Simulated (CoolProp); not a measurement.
A single-stage vapour-compression cycle with the fluid: evaporating at 308.15 K (dew point), condensing at 364.15 K (bubble point), superheat 5 K, subcooling 0 K, compressor efficiency 0.75, no pressure losses. The same conditions are run with several fluids, on thermodynamics alone (safety and materials aside).

Computed with CoolProp (reference Helmholtz-energy equation of state of each fluid (R21: Platzer 1990; the fluoroketone C6F12O (FK-5-1-12): McLinden 2015; R1336mzz(E): Akasaka 2023; dimethyl ether: Wu 2011; R1234ze(E): Thol 2016; cyclohexane: Zhou 2014)). The equations of Platzer and Polt are older, rougher fits.

```
fluid                                cooling COP  pressure ratio  discharge temperature (K)  refrigerating effect (kJ/kg)  volumetric capacity (kJ/m³)
-----------------------------------  -----------  --------------  -------------------------  ----------------------------  ---------------------------
R21                                         3.32            4.34                      402.0                           165                         1770
the fluoroketone C6F12O (FK-5-1-12)         1.99            5.89                      364.1                          32.6                          250
R1336mzz(E)                                 2.51            4.53                      364.1                          68.9                         1300
dimethyl ether                              2.85            3.56                      387.1                           240                         3820
R1234ze(E)                                  2.29            3.79                      373.6                          75.0                         2570
cyclohexane                                 3.37            6.80                      371.3                           279                          183
```

The compression ends wet for: the fluoroketone C6F12O (FK-5-1-12); R1336mzz(E).
